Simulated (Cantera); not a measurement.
Input (Python, Cantera) and output of one run.

```python
import numpy as np
import cantera as ct

gas_names = """
    O2 H2O
""".split()
cond_names = """
    Cu(L) Cu2O(L)
""".split()


def load(file, names, dense=False):
    # The tables refer to 1 bar. Condensed volumes are neglected.
    table = {s.name: s for s in ct.Species.list_from_file(file)}
    out = []
    for n in names:
        d = dict(table[n].input_data)
        d["thermo"] = dict(d["thermo"], **{"reference-pressure": 1e5})
        if dense:
            d["equation-of-state"] = {"model": "constant-volume", "density": "1e6 g/cm^3"}
        out.append(ct.Species.from_dict(d))
    return out


species = {s.name: s for s in load("nasa_gas.yaml", gas_names) + load("nasa_condensed.yaml", cond_names)}
T = 1775
g = {n: (s.thermo.h(T) - T * s.thermo.s(T)) / (ct.gas_constant * T * np.log(10)) for n, s in species.items()}
valid = cond_names  # the entries whose range holds T


def stable(la, lb):
    # potentials (over RT ln 10) of the two non-metals from log10 p(O2) and log10 p(H2O) in bar
    mu = {}
    mu["O"] = (g["O2"] + la) / 2
    mu["H"] = (g["H2O"] + lb - 1 * mu["O"]) / 2
    cost = {}
    for n in valid:
        c = species[n].composition
        cost[n] = (g[n] - sum(c.get(e, 0) * m for e, m in mu.items())) / c["Cu"]
    return min(cost, key=cost.get)


results = []
for lb in [1, -0.1, -1.2, -2.2, -3.3, -4.4, -5.5, -6.5, -7.6, -8.7, -9.8, -10.8, -11.9, -13]:
    row = [stable(la, lb) for la in [-13, -12.3, -11.6, -10.9, -10.3, -9.6, -8.9, -8.2, -7.5, -6.8, -6.2, -5.5, -4.8, -4.1, -3.4, -2.7, -2.1, -1.4, -0.7, 0]]
    results.append(row)
    print(f"{lb:6.1f}  " + " ".join(f"{valid.index(n):x}" for n in row))
print("key: " + ", ".join(f"{i:x} {n}" for i, n in enumerate(valid)))
```

It prints:

```
   1.0  0 0 0 0 0 0 0 0 0 0 0 0 0 0 0 0 1 1 1 1
  -0.1  0 0 0 0 0 0 0 0 0 0 0 0 0 0 0 0 1 1 1 1
  -1.2  0 0 0 0 0 0 0 0 0 0 0 0 0 0 0 0 1 1 1 1
  -2.2  0 0 0 0 0 0 0 0 0 0 0 0 0 0 0 0 1 1 1 1
  -3.3  0 0 0 0 0 0 0 0 0 0 0 0 0 0 0 0 1 1 1 1
  -4.4  0 0 0 0 0 0 0 0 0 0 0 0 0 0 0 0 1 1 1 1
  -5.5  0 0 0 0 0 0 0 0 0 0 0 0 0 0 0 0 1 1 1 1
  -6.5  0 0 0 0 0 0 0 0 0 0 0 0 0 0 0 0 1 1 1 1
  -7.6  0 0 0 0 0 0 0 0 0 0 0 0 0 0 0 0 1 1 1 1
  -8.7  0 0 0 0 0 0 0 0 0 0 0 0 0 0 0 0 1 1 1 1
  -9.8  0 0 0 0 0 0 0 0 0 0 0 0 0 0 0 0 1 1 1 1
 -10.8  0 0 0 0 0 0 0 0 0 0 0 0 0 0 0 0 1 1 1 1
 -11.9  0 0 0 0 0 0 0 0 0 0 0 0 0 0 0 0 1 1 1 1
 -13.0  0 0 0 0 0 0 0 0 0 0 0 0 0 0 0 0 1 1 1 1
key: 0 Cu(L), 1 Cu2O(L)
```

Source: NASA polynomial tables (part measured, part estimated), evaluated in Cantera. Part of the grid cannot be reached: there another gas would pass 10 bar, or a non-metal would condense.
